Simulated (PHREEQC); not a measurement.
Part of a PHREEQC output (ion-association model, wateq4f.dat) (species under 1e-09 mol/kgw left out):

```
Initial solution 1.

-----------------------------Solution composition------------------------------

	Elements           Molality       Moles

	As(5)             1.200e-02   1.200e-02
	Cl                3.900e-03   3.900e-03
	Fe(3)             1.300e-03   1.300e-03
	S(6)              3.600e-02   3.600e-02

----------------------------Description of solution----------------------------

                                       pH  =   1.355      Charge balance
                                       pe  =   4.000
                        Activity of water  =   0.998
                 Ionic strength (mol/kgw)  =   6.769e-02
                       Mass of water (kg)  =   1.000e+00
                 Total alkalinity (eq/kg)  =  -8.660e-02
                       Temperature (°C)  =   6.60
                  Electrical balance (eq)  =   1.735e-17
 Percent error, 100*(Cat-|An|)/(Cat+|An|)  =   0.00
                               Iterations  =  16
                                  Total H  = 1.111204e+02
                                  Total O  = 5.569822e+01

----------------------------Distribution of species----------------------------

                                               Log       Log       Log    mole V
   Species          Molality    Activity  Molality  Activity     Gamma  cm³/mol

   H+              5.226e-02   4.416e-02    -1.282    -1.355    -0.073      0.00
   H2O             5.551e+01   9.982e-01     1.744    -0.001     0.000     18.02
As(5)         1.200e-02
   H3AsO4          1.024e-02   1.040e-02    -1.990    -1.983     0.007     (0)
   H2AsO4-         1.760e-03   1.424e-03    -2.754    -2.847    -0.092     (0)
   HAsO4-2         4.787e-09   2.048e-09    -8.320    -8.689    -0.369     (0)
Cl            3.900e-03
   Cl-             3.898e-03   3.108e-03    -2.409    -2.508    -0.098     (0)
   FeCl+2          2.054e-06   8.922e-07    -5.687    -6.050    -0.362     (0)
   FeCl2+          2.852e-08   2.306e-08    -7.545    -7.637    -0.092     (0)
Fe(3)         1.300e-03
   FeSO4+          8.955e-04   7.270e-04    -3.048    -3.138    -0.091     (0)
   FeHSO4+2        2.146e-04   9.179e-05    -3.668    -4.037    -0.369     (0)
   Fe(SO4)2-       1.053e-04   8.518e-05    -3.977    -4.070    -0.092     (0)
   Fe+3            8.056e-05   1.770e-05    -4.094    -4.752    -0.658     (0)
   FeCl+2          2.054e-06   8.922e-07    -5.687    -6.050    -0.362     (0)
   FeOH+2          1.875e-06   8.143e-07    -5.727    -6.089    -0.362     (0)
   FeCl2+          2.852e-08   2.306e-08    -7.545    -7.637    -0.092     (0)
   Fe(OH)2+        3.551e-09   2.897e-09    -8.450    -8.538    -0.088     (0)
   Fe2(OH)2+4      1.199e-09   4.013e-11    -8.921   -10.396    -1.475     (0)
S(6)          3.600e-02
   HSO4-           2.129e-02   1.717e-02    -1.672    -1.765    -0.093     (0)
   SO4-2           1.339e-02   5.782e-03    -1.873    -2.238    -0.365     (0)
   FeSO4+          8.955e-04   7.270e-04    -3.048    -3.138    -0.091     (0)
   FeHSO4+2        2.146e-04   9.179e-05    -3.668    -4.037    -0.369     (0)
   Fe(SO4)2-       1.053e-04   8.518e-05    -3.977    -4.070    -0.092     (0)

------------------------------Saturation indices-------------------------------

  Phase               SI** log IAP   log K(279 K,   1 atm)

  As2O5(cr)       -12.56     -3.96    8.59  As2O5
  Fe(OH)2.7Cl.3     1.19     -1.85   -3.04  Fe(OH)2.7Cl0.3
  Fe(OH)3(a)       -5.58     -0.69    4.89  Fe(OH)3
  Goethite         -0.39     -0.69   -0.30  FeOOH
  H2(g)           -10.71    -13.78   -3.07  H2
  H2O(g)           -2.02     -0.00    2.02  H2O
  Hematite          1.14     -1.38   -2.52  Fe2O3
  JarositeH        -9.23    -11.96   -2.73  (H3O)Fe3(SO4)2(OH)6
  Maghemite        -7.76     -1.38    6.39  Fe2O3
  O2(g)           -68.43    -71.16   -2.73  O2
  Scorodite        -3.70    -23.95  -20.25  FeAsO4:2H2O

**For a gas, SI = log10(fugacity). Fugacity = pressure * phi / 1 atm.
  For ideal gases, phi = 1.
```

Problem. What share of the Fe does its main species hold, and what mean charge does dissolved Fe carry?

Solution. FeSO4+ holds 69 % of the Fe; over all its species the charge per Fe is 1.13.

No solid was allowed to form. The solution is supersaturated, for example in Hematite (slow to form), so a real one may precipitate; this is no full list. Species that the database lacks are ignored. The database's scorodite may be far more soluble than the real mineral, and it has no iron arsenate complexes; the constant wasn't checked at its source. Away from 25 °C the constants follow the database's enthalpies or fits; those with neither stay at their 25 °C values. Rows of some solids may be left out of the saturation table. The pe isn't typed and stays at its default of 4, so the indices of metals, sulfur and redox gases mean little. Solids whose constants lack an enthalpy keep their 25 °C log K in the table.
